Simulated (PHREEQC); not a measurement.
**Brackish or sea water (model solution)**

A made-up water analysis in mg/kgw, 20 °C, pH 7.09:

| constituent | mg/kgw |
|---|---|
| Na | 3380 |
| K | 116 |
| Ca | 299 |
| Mg | 720 |
| Cl | 5030 |
| S(6) as SO4 | 2520 |
| Alkalinity as HCO3 | 140 |
| Ba | 2.75 |
| Br | 6.23 |

Cl is adjusted to close the charge balance.
Valence states are taken as typed.

Computed with PHREEQC (Pitzer model, pitzer.dat).

Precipitation was switched off in this run.

### Question
Estimate the activity of water, density.

### Answer
activity of water 0.994; density 1.009 g/cm³.

### Question
In which forms is C present?

### Answer
HCO3- 88 %, CO2 12 % of the C.

Examples of supersaturated solids here: Barite. Others may be too.
